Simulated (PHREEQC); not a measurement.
Solution (25 °C): 1.9 mmol/kgw Ba(OH)2, 0.12 mmol/kgw Sr(OH)2 and 0.2 mmol/kgw H2SO4. Closed to the air; pH follows from the charge balance.

Model: ion-association model, phreeqc.dat, run in PHREEQC.

* **pH**: 11.52
* **ionic strength**: 0.00596 mol/kgw
* **specific conductance**: 916 µS/cm
* **total alkalinity**: 3.64 meq/kg

```tsv
species	molality	activity	log γ
OH-	0.00362	0.00333	-0.036
Ba+2	0.00182	0.00131	-0.142
SO4-2	0.000134	9.74e-5	-0.140
Sr+2	0.000117	8.50e-5	-0.138
BaSO4	6.39e-5	6.40e-5	0.001
BaOH+	1.59e-5	1.46e-5	-0.035
SrSO4	1.61e-6	1.61e-6	0.001
SrOH+	1.55e-6	1.44e-6	-0.035
```

No solid was allowed to form. Examples of supersaturated solids here: Barite. Others may be too.
